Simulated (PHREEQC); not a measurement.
NaOH is added in steps, without added water, to 1 kg of water holding 22 mmol/kgw HF, 0.17 mmol/kgw NH4F and 0.062 mmol/kgw (NH4)2SiF6, at 25 °C. O2 is buffered at 0.21 atm. No CO2 enters from the air. Only these solids could form: SiO2(a).

Base run: PHREEQC, ion-association model, wateq4f.dat. Each further column changes one thing. The table gives F- (mol/kgw).

```
NaOH added (mol)     base  (NH4)2SiF6 from 6.2e-05 to 6.82e-05 mol/kgw  NH4F from 0.00017 to 0.00085 mol/kgw  NH4F from 0.00017 to 1.7e-05 mol/kgw  no solid may form
----------------  -------  -------------------------------------------  ------------------------------------  ------------------------------------  -----------------
0                 0.00354                                      0.00354                               0.00391                               0.00346            0.00354
0.002083          0.00461                                      0.00461                               0.00506                               0.00451            0.00461
0.005208          0.00665                                      0.00665                                   ___                               0.00653            0.00665
0.007292          0.00824                                      0.00824                                   ___                               0.00812            0.00824
0.01042            0.0109                                       0.0109                                   ___                                0.0107             0.0109
0.0125             0.0127                                       0.0127                                0.0134                                0.0126             0.0127
0.01458            0.0147                                       0.0147                                0.0153                                0.0145             0.0147
0.01771            0.0177                                       0.0177                                0.0183                                0.0175             0.0177
0.01979            0.0197                                       0.0197                                0.0204                                0.0196             0.0197
0.02292            0.0223                                       0.0224                                0.0230                                0.0222             0.0223
0.025              0.0223                                       0.0223                                0.0230                                0.0221             0.0223
```

Q: Some entries are withheld; supply them.

A: 
- 0.005208, NH4F from 0.00017 to 0.00085 mol/kgw: 0.00719
- 0.007292, NH4F from 0.00017 to 0.00085 mol/kgw: 0.00882
- 0.01042, NH4F from 0.00017 to 0.00085 mol/kgw: 0.0115

wateq4f.dat counts part of the HF as a dimer, H2F2, which phreeqc.dat doesn't know; its constant is uncertain. SiF6-2 is the database's only silicon fluoride.
